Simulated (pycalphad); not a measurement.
## Freezing of Ti-B alloys with rising B

Computed with pycalphad from the COST 507 light-alloy database (1999), at 1 atm. The data set is of 1999 and partly superseded. Phase fractions are per mole of atoms.

Scheil-Gulliver runs (no diffusion in the solid, steps of 4 K) beside full equilibrium.

| alloy | liquidus (°C) | Scheil, half solid (°C) | Scheil, 80 % solid (°C) | Scheil, invariant end (°C) | liquid left at that end | equilibrium solidus (°C) |
|---|---|---|---|---|---|---|
| Ti-40.15B (at.%) | 2325 | 1895 | at the invariant end | 1541 | 0.26 | 1541 |
| Ti-60.23B (at.%) | 3152 | 2969 | 2152 | 1541 | 0.06 | 2201 |
| Ti-80.3B (at.%) | 2942 | 2326 | at the invariant end | 2059 | 0.43 | 2059 |
